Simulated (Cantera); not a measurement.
An adiabatic, constant-pressure homogeneous reactor starts with C2H4 : O2 : N2 = 1 : 1.67 : 6.27 (molar parts), equivalence ratio 1.8, at 1500 K and 1.10 bar.

Detailed kinetics in Cantera: GRI-Mech 3.0 (53 species, 325 reactions). GRI-Mech 3.0 was tuned for natural gas; its chemistry of ethylene as a main component is partial and can be far from experiment.

Question: Predict: time of steepest temperature rise; temperature at 2.00 s; equilibrium temperature; x(O2) at 2.00 s; x(NO) at 2.00 s; x(H2O) at 2.00 s.

Answer: 
```
Quantity                                                              Result
---------------------------------  -----------------------------------------
time of steepest temperature rise                                    29.1 µs
temperature at 2.00 s                                                 2809 K
equilibrium temperature                                               2809 K
x(O2) at 2.00 s                    0.000545 (gas-phase equilibrium 0.000545)
x(NO) at 2.00 s                      0.00166 (gas-phase equilibrium 0.00166)
x(H2O) at 2.00 s                       0.0913 (gas-phase equilibrium 0.0913)
```
